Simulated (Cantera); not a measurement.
Standard-state values (1 bar) from the NASA 1993 polynomials, evaluated with Cantera. Values are per mole of reaction as written; species without (g) are pure solids or liquids, kept so even where they would boil at 1 bar. TiC, TiO: taken at fixed stoichiometry.

C + 2 TiO2 = CO(g) + Ti2O3

| T (K) | ΔH° (kJ) | ΔS° (J/K) | ΔG° (kJ) | log10 K |
|---|---|---|---|---|
| 450 | 259.5 | 172.3 | 182.0 | -21.12 |
| 550 | … | … | … | … |
| 650 | 262.9 | 179.0 | 146.6 | -11.78 |
| 750 | 263.9 | 180.4 | 128.6 | -8.96 |
| 850 | … | … | … | … |
| 950 | … | … | … | … |
| 1050 | 266.4 | 183.2 | 74.0 | -3.68 |

Complete the blanks.


- 550, ΔH° (kJ): 262.0
- 550, ΔS° (J/K): 177.4
- 550, ΔG° (kJ): 164.4
- 550, log10 K: -15.61
- 850, ΔH° (kJ): 264.8
- 850, ΔS° (J/K): 181.5
- 850, ΔG° (kJ): 110.5
- 850, log10 K: -6.79
- 950, ΔH° (kJ): 265.6
- 950, ΔS° (J/K): 182.4
- 950, ΔG° (kJ): 92.3
- 950, log10 K: -5.08
